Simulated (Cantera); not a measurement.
Charge: 1 mol Si, a varied amount of H2O, 2.1 mol H2, at 8.50 bar.

Equilibrium computed with Cantera from the NASA thermochemical tables; the gas is ideal and each condensed phase is pure. Candidate condensed phases: H2O, Si, SiO2; 18 gas species. Each liquid is taken as pure. Mutual solubility and eutectic melting of coexisting phases are not modelled. The tables hold silica as quartz up to 1696 K and as liquid above; real silica turns to tridymite and cristobalite and melts near 1996 K. Gases not in the tables: Si(OH)4. Rates play no part.

Stable condensed phases, one row left out:

```
T in K \ n(H2O) in mol
         0.022 0.033  0.05 0.075  0.11  0.17  0.26
   2123      A     A     A     A     A     A     A
   2023      A     A     A     A     B     B     B
   1923      A     A     B     B     B     B     B
   1723      B     B     B     B     B     B     B
   1623      B     B     B     B     B     B     B
   1523      B     B     B     B     B     B     B
   1423      B     B     B     B     B     B     B
   1323      B     B     B     B     B     B     B
   1223      B     B     B     B     B     B     B
   1123      B     B     B     B     B     B     B
```

A: Si; B: Si + SiO2.

Problem. Give the row for 1823 K.

Solution. 0.022: Si + SiO2; 0.033: Si + SiO2; 0.05: Si + SiO2; 0.075: Si + SiO2; 0.11: Si + SiO2; 0.17: Si + SiO2; 0.26: Si + SiO2.
